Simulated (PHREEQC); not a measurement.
Part of a PHREEQC output (ion-association model, wateq4f.dat) (species under 1e-09 mol/kgw left out):

```
Initial solution 1.

-----------------------------Solution composition------------------------------

	Elements           Molality       Moles

	K                 9.697e-02   9.697e-02
	P                 3.700e-04   3.700e-04
	S(6)              2.430e-02   2.430e-02

----------------------------Description of solution----------------------------

                                       pH  =  13.218      Charge balance
                                       pe  =   4.000
                        Activity of water  =   0.997
                 Ionic strength (mol/kgw)  =   1.155e-01
                       Mass of water (kg)  =   1.000e+00
                 Total alkalinity (eq/kg)  =   4.800e-02
                       Temperature (°C)  =   6.70
                  Electrical balance (eq)  =  -6.554e-11
 Percent error, 100*(Cat-|An|)/(Cat+|An|)  =  -0.00
                               Iterations  =  10
                                  Total H  = 1.110597e+02
                                  Total O  = 5.565218e+01

----------------------------Distribution of species----------------------------

                                               Log       Log       Log    mole V
   Species          Molality    Activity  Molality  Activity     Gamma  cm³/mol

   OH-             4.728e-02   3.576e-02    -1.325    -1.447    -0.121     (0)
   H2O             5.551e+01   9.972e-01     1.744    -0.001     0.000     18.02
K             9.697e-02
   K+              9.353e-02   7.101e-02    -1.029    -1.149    -0.120     (0)
   KSO4-           3.442e-03   2.700e-03    -2.463    -2.569    -0.105     (0)
   KHPO4-          1.291e-06   1.013e-06    -5.889    -5.994    -0.105     (0)
P             3.700e-04
   PO4-3           3.489e-04   3.691e-05    -3.457    -4.433    -0.975     (0)
   HPO4-2          1.985e-05   7.317e-06    -4.702    -5.136    -0.434     (0)
   KHPO4-          1.291e-06   1.013e-06    -5.889    -5.994    -0.105     (0)
S(6)          2.430e-02
   SO4-2           2.086e-02   7.605e-03    -1.681    -2.119    -0.438     (0)
   KSO4-           3.442e-03   2.700e-03    -2.463    -2.569    -0.105     (0)

------------------------------Saturation indices-------------------------------

  Phase               SI** log IAP   log K(279 K,   1 atm)

  H2(g)           -34.44    -37.50   -3.07  H2
  H2O(g)           -2.02     -0.00    2.01  H2O
  O2(g)           -20.94    -23.67   -2.73  O2

**For a gas, SI = log10(fugacity). Fugacity = pressure * phi / 1 atm.
  For ideal gases, phi = 1.
```

**Question.** What share of the K does its main species hold, and what mean charge does dissolved K carry?

**Answer.** K+ holds 96 % of the K; over all its species the charge per K is 0.93.

This is a speciation only: nothing precipitates in the calculation. H3PO4, which wateq4f.dat lacks, is added to it with the constant of phreeqc.dat. At this temperature some constants are extrapolated from 25 °C, and those without enthalpy data are left unchanged. Rows of some solids may be left out of the saturation table. The pe isn't typed and stays at its default of 4, so the indices of metals, sulfur and redox gases mean little. Solids whose constants lack an enthalpy keep their 25 °C log K in the table.
